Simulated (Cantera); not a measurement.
A Cantera script and its output.

```python
import numpy as np
import cantera as ct

gas = ct.Solution("gri30.yaml")
gas.TPX = 1275, 170000, {'C2H4': 0.023, 'O2': 0.0094, 'N2': 1}
reactor = ct.IdealGasConstPressureReactor(gas, energy="off", clone=False)
net = ct.ReactorNet([reactor])
net.rtol, net.atol = 1e-08, 1e-18
show = ['C2H4', 'O2', 'C2H2', 'C2H', 'CH4']
times = np.geomspace(4e-06, 9, 12)

steps = ct.SolutionArray(gas, extra=["t"])
rows = []
print(f"{'t/s':>10s}{'T/K':>9s}{'P/Pa':>11s}" + "".join(f"{s:>11s}" for s in show))
for t in times:
    while net.time < t:
        t_next = net.step()
        steps.append(gas.state, t=t_next)
    rows.append([np.interp(t, steps.t, y) for y in (steps.T, steps.P, *steps(*show).X.T)])
    print(f"{t:10.3e}{rows[-1][0]:9.1f}{rows[-1][1]:11.4g}" + "".join(f"{x:11.3e}" for x in rows[-1][2:]))
rate = np.gradient(steps.T, steps.t)
print("integrator steps:", len(steps.t))
if steps.T.max() > steps.T[0] + 200:
    print(f"time of steepest temperature rise: {steps.t[rate.argmax()]:.4e} s")
gas.TPX = 1275, 170000, {'C2H4': 0.023, 'O2': 0.0094, 'N2': 1}
gas.equilibrate("TP")
print(f"equilibrium (TP): T = {gas.T:.1f} K  " + "  ".join(f"{s} {gas[s].X[0]:.3e}" for s in show))
```

Output:

```
       t/s      T/K       P/Pa       C2H4         O2       C2H2        C2H        CH4
 4.000e-06   1275.0    1.7e+05  2.228e-02  9.105e-03  1.030e-08  5.870e-21  7.274e-15
 1.512e-05   1275.0    1.7e+05  2.228e-02  9.105e-03  3.896e-08  1.708e-19  4.335e-13
 5.715e-05   1275.0    1.7e+05  2.228e-02  9.105e-03  1.480e-07  1.611e-17  5.321e-11
 2.160e-04   1275.0    1.7e+05  2.206e-02  8.965e-03  3.145e-05  1.922e-10  4.685e-06
 8.165e-04   1275.0    1.7e+05  1.387e-02  2.722e-03  1.897e-03  4.315e-09  1.055e-03
 3.086e-03   1275.0    1.7e+05  1.097e-02  8.771e-04  3.374e-03  9.655e-10  1.750e-03
 1.167e-02   1275.0    1.7e+05  8.667e-03  2.337e-04  5.244e-03  3.143e-10  2.378e-03
 4.409e-02   1275.0    1.7e+05  6.334e-03  5.200e-05  7.437e-03  1.370e-10  2.779e-03
 1.667e-01   1275.0    1.7e+05  4.179e-03  9.437e-06  9.526e-03  6.104e-11  2.924e-03
 6.299e-01   1275.0    1.7e+05  2.467e-03  9.232e-07  1.120e-02  3.427e-11  2.968e-03
 2.381e+00   1275.0    1.7e+05  1.567e-03  5.571e-09  1.206e-02  2.822e-11  3.016e-03
 9.000e+00   1275.0    1.7e+05  1.486e-03  2.690e-16  1.206e-02  2.704e-11  3.151e-03
integrator steps: 2181
equilibrium (TP): T = 1275.0 K  C2H4 3.229e-04  O2 1.016e-27  C2H2 1.985e-03  C2H 2.644e-12  CH4 4.159e-03
```

Computed with Cantera and GRI-Mech 3.0 (53 species, 325 reactions). GRI-Mech 3.0 was tuned for natural gas; its chemistry of ethylene as a main component is partial and can be far from experiment. GRI-Mech 3.0 stops at C3 and has no aromatics, soot or wall deposition, so with more carbon than oxygen in the feed, carbon stays in small species such as C2H2 where larger ones or solid carbon would form.
